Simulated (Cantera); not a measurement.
# Adiabatic ignition

An adiabatic, constant-pressure homogeneous reactor starts with 2.73 % CH4, 3.82 % H2, 19.4 % O2, 72.9 % N2, 1.20 % CO2, equivalence ratio 0.38, at 1225 K and 29.6 atm.

Model: GRI-Mech 3.0 (53 species, 325 reactions), integrated in Cantera. The pressure lies above the range GRI-Mech 3.0 was tuned for (to about 10 atm).

| t (s) | T (K) | x CH4 | x H2 | x O2 | x CH2O | x H2O2 | x CO | x HCN |
|---|---|---|---|---|---|---|---|---|
| 1.00e-6 | 1225 | 0.0273 | 0.0382 | 0.194 | 3.32e-10 | 4.64e-10 | 5.87e-12 | <1e-12 |
| 3.22e-6 | 1225 | 0.0273 | 0.0382 | 0.194 | 3.11e-9 | 5.02e-9 | 2.68e-11 | <1e-12 |
| 1.04e-5 | 1225 | 0.0273 | 0.0382 | 0.194 | 2.54e-8 | 5.26e-8 | 1.73e-10 | <1e-12 |
| 3.34e-5 | 1225 | 0.0273 | 0.0382 | 0.194 | 3.42e-7 | 5.77e-7 | 2.89e-9 | <1e-12 |
| 0.000107 | 1228 | 0.0271 | 0.0378 | 0.194 | 0.000123 | 5.10e-5 | 8.57e-6 | <1e-12 |
| 0.000346 | 2072 | <1e-12 | 2.41e-5 | 0.122 | <1e-12 | 4.21e-7 | 4.95e-5 | <1e-12 |
| 0.00111 | 2072 | <1e-12 | 2.40e-5 | 0.122 | <1e-12 | 4.21e-7 | 4.95e-5 | <1e-12 |
| 0.00359 | 2072 | <1e-12 | 2.40e-5 | 0.122 | <1e-12 | 4.20e-7 | 4.94e-5 | <1e-12 |
| 0.0116 | 2071 | <1e-12 | 2.39e-5 | 0.122 | <1e-12 | 4.20e-7 | 4.92e-5 | <1e-12 |
| 0.0372 | 2069 | <1e-12 | 2.37e-5 | 0.122 | <1e-12 | 4.17e-7 | 4.87e-5 | <1e-12 |
| 0.120 | 2065 | <1e-12 | 2.31e-5 | 0.121 | <1e-12 | 4.10e-7 | 4.72e-5 | <1e-12 |
| 0.386 | 2059 | <1e-12 | 2.22e-5 | 0.119 | <1e-12 | 3.99e-7 | 4.52e-5 | <1e-12 |
| 1.24 | 2057 | <1e-12 | 2.19e-5 | 0.119 | <1e-12 | 3.96e-7 | 4.46e-5 | <1e-12 |
| 4.00 | 2057 | <1e-12 | 2.19e-5 | 0.119 | <1e-12 | 3.96e-7 | 4.46e-5 | <1e-12 |
x: mole fraction; the columns are a selection and need not sum to one.

The time of steepest temperature rise comes out as 0.189 ms. The temperature at 4.00 s is 2057 K and the equilibrium temperature is 2057 K. The x(CH4) at 4.00 s is <1e-12 (gas-phase equilibrium <1e-12). The x(H2) at 4.00 s is 2.19e-5 (gas-phase equilibrium 2.19e-5) and the x(O2) at 4.00 s is 0.119 (gas-phase equilibrium 0.119).
